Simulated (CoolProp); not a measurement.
The fluid at 298.15 K and 0.106 MPa expands adiabatically to 0.0113 MPa with isentropic efficiency 0.8. The same conditions are run with several fluids, on thermodynamics alone (safety and materials aside).

The numbers come from the reference Helmholtz-energy equation of state of each fluid (R152A: Outcalt 1996; R115: Lemmon 2016; cis-2-butene: Lemmon 2005; R1234ze(E): Thol 2016; R134a: Tillner-Roth 1994) in CoolProp.

```json
[
 {"fluid": "R152A", "work (kJ/kg)": "57.3", "final temperature (K)": "235.2", "final density (kg/m³)": "0.384"},
 {"fluid": "R115", "work (kJ/kg)": "26.1", "final temperature (K)": "258.9", "final density (kg/m³)": "0.814"},
 {"fluid": "cis-2-butene", "work (kJ/kg)": "68.6", "final temperature (K)": "243.9", "final density (kg/m³)": "0.315"},
 {"fluid": "R1234ze(E)", "work (kJ/kg)": "34.9", "final temperature (K)": "254.7", "final density (kg/m³)": "0.611"},
 {"fluid": "R134a", "work (kJ/kg)": "38.3", "final temperature (K)": "247.5", "final density (kg/m³)": "0.563"}
]
```
